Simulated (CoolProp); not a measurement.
A single-stage vapour-compression cycle with the fluid: evaporating at 234.15 K (dew point), condensing at 279.15 K (bubble point), superheat 0 K, subcooling 2 K, compressor efficiency 0.75, no pressure losses. The same conditions are run with several fluids, on thermodynamics alone (safety and materials aside).

The numbers come from the reference Helmholtz-energy equation of state of each fluid (R1234ze(E): Thol 2016; hydrogen chloride: Thol 2018; CH3F (R41): Lemmon 2006; fluoroethane (R161): Wu 2012; nitrous oxide: Lemmon 2006; CH2F2 (R32): Tillner-Roth 1997) in CoolProp.

```
fluid                cooling COP  pressure ratio  discharge temperature (K)  refrigerating effect (kJ/kg)  volumetric capacity (kJ/m³)
-------------------  -----------  --------------  -------------------------  ----------------------------  ---------------------------
R1234ze(E)                  3.27            6.93                      295.3                           151                          351
hydrogen chloride           3.00            3.80                      366.3                             ?                            ?
CH3F (R41)                  3.00            4.02                      341.5                             ?                         3850
fluoroethane (R161)         3.33               ?                      326.4                           338                            ?
nitrous oxide               2.87               ?                      337.9                           223                         5620
CH2F2 (R32)                 3.21            5.29                      351.2                             ?                         1560
```

### Question
Some entries are withheld; supply them.

### Answer

- hydrogen chloride, refrigerating effect (kJ/kg): 305
- hydrogen chloride, volumetric capacity (kJ/m³): 5120
- CH3F (R41), refrigerating effect (kJ/kg): 322
- fluoroethane (R161), pressure ratio: 5.59
- fluoroethane (R161), volumetric capacity (kJ/m³): 818
- nitrous oxide, pressure ratio: 3.73
- CH2F2 (R32), refrigerating effect (kJ/kg): 295
